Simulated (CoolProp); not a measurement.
A single-stage vapour-compression cycle with the fluid: evaporating at 306.15 K (dew point), condensing at 332.15 K (bubble point), superheat 0 K, subcooling 0 K, compressor efficiency 0.75, no pressure losses. The same conditions are run with several fluids, on thermodynamics alone (safety and materials aside).

Computed with CoolProp (reference Helmholtz-energy equation of state of each fluid (R1234yf: Lemmon 2022; 1,2-dichloroethane: Thol 2015; n-perfluorohexane: Gao 2022; n-perfluoropentane: Gao 2022; isobutene: Lemmon 2005; isohexane: Lemmon 2006)).

| fluid | cooling COP | pressure ratio | discharge temperature (K) | refrigerating effect (kJ/kg) | volumetric capacity (kJ/m³) |
|---|---|---|---|---|---|
| R1234yf | 6.80 | ___ | 333.9 | 99.6 | 4730 |
| 1,2-dichloroethane | 8.33 | 2.89 | 351.3 | 316 | 189 |
| n-perfluorohexane | 7.13 | ___ | 332.2 | ___ | ___ |
| n-perfluoropentane | 7.01 | ___ | 332.1 | 61.2 | 854 |
| isobutene | 7.69 | ___ | ___ | 284 | 2700 |
| isohexane | 7.91 | 2.51 | 332.1 | 281 | 380 |

Question: Fill in the missing entries.

Answer: 
- R1234yf, pressure ratio: 1.89
- n-perfluorohexane, pressure ratio: 2.62
- n-perfluorohexane, refrigerating effect (kJ/kg): 62.9
- n-perfluorohexane, volumetric capacity (kJ/m³): 356
- n-perfluoropentane, pressure ratio: 2.32
- isobutene, pressure ratio: 1.98
- isobutene, discharge temperature (K): 334.6

The compression ends wet for: n-perfluorohexane; n-perfluoropentane; isohexane.
